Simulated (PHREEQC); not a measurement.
PHREEQC input (ion-association model, wateq4f.dat):

```
SOLUTION 1
  temp 93
  units mmol/kgw
  pH 7 charge
  B 20
  Na 3.27
  Cl 0.07
END
```

Output (species under 1e-10 mol/kgw left out):

```
Initial solution 1.

-----------------------------Solution composition------------------------------

	Elements           Molality       Moles

	B                 2.000e-02   2.000e-02
	Cl                7.000e-05   7.000e-05
	Na                3.270e-03   3.270e-03

----------------------------Description of solution----------------------------

                                       pH  =   8.040      Charge balance
                                       pe  =   4.000
                        Activity of water  =   1.000
                 Ionic strength (mol/kgw)  =   3.270e-03
                       Mass of water (kg)  =   1.000e+00
                 Total alkalinity (eq/kg)  =   3.200e-03
                       Temperature (°C)  =  93.00
                  Electrical balance (eq)  =  -4.639e-16
 Percent error, 100*(Cat-|An|)/(Cat+|An|)  =  -0.00
                               Iterations  =   9
                                  Total H  = 1.110693e+02
                                  Total O  = 5.556627e+01

----------------------------Distribution of species----------------------------

                                               Log       Log       Log    mole V
   Species          Molality    Activity  Molality  Activity     Gamma  cm³/mol

   OH-             4.928e-05   4.583e-05    -4.307    -4.339    -0.032     (0)
   H+              9.732e-09   9.110e-09    -8.012    -8.040    -0.029      0.00
   H2O             5.551e+01   9.996e-01     1.744    -0.000     0.000     18.70
B             2.000e-02
   H3BO3           1.685e-02   1.686e-02    -1.773    -1.773     0.000     (0)
   H2BO3-          3.151e-03   2.926e-03    -2.502    -2.534    -0.032     (0)
Cl            7.000e-05
   Cl-             7.000e-05   6.510e-05    -4.155    -4.186    -0.032     (0)
Na            3.270e-03
   Na+             3.270e-03   3.045e-03    -2.485    -2.516    -0.031     (0)

------------------------------Saturation indices-------------------------------

  Phase               SI** log IAP   log K(366 K,   1 atm)

  H2(g)           -24.08    -27.47   -3.39  H2
  H2O(g)           -0.08     -0.00    0.08  H2O
  Halite           -8.41     -6.70    1.71  NaCl
  O2(g)           -16.46    -19.57   -3.11  O2

**For a gas, SI = log10(fugacity). Fugacity = pressure * phi / 1 atm.
  For ideal gases, phi = 1.
```

Precipitation was switched off in this run. Species that the database lacks are ignored. At this temperature some constants are extrapolated from 25 °C, and those without enthalpy data are left unchanged. Rows of some solids may be left out of the saturation table. The pe isn't typed and stays at its default of 4, so the indices of metals, sulfur and redox gases mean little. Solids whose constants lack an enthalpy keep their 25 °C log K in the table.
